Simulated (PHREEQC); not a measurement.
Predominance of Fe at 25 °C: total Fe 2e-08 mol/kgw, P 0.00038, Cl 0.0038, in an inert sodium salt; pH is set by adding NaOH or an inert acid, and the ionic strength runs from 0.11 to 0.26 mol/kgw over the map. No CO2 enters from the air. The second axis is pe, inside the stability field of water, with full redox equilibrium. Solids allowed: Hematite, Vivianite, Strengite, Magnetite. Others were left out.  Each point names the form that holds most of the Fe.

All values are PHREEQC results (ion-association model, wateq4f.dat), not measurements.

Task: At pe = 14, how does the predominant form change with pH (grid from 1 to 6, step 1)?

Result: FeH2PO4+2 at pH 1 to 2; Hematite (solid) at pH 3 to 6.

Task: At pe = -7, how does the predominant form change with pH (grid from 8 to 13, step 1)?

Result: Fe+2 at pH 8; Magnetite (solid) at pH 9 to 10; Hematite (solid) at pH 11 to 13.

Phases and species missing from the database can't appear, and slow reactions may keep a real system off this map. H3PO4, which wateq4f.dat lacks, is added to it with the constant of phreeqc.dat. Solid Fe(OH)2 and iron metal are not in the database. Bromine and chlorine redox is not in the database.
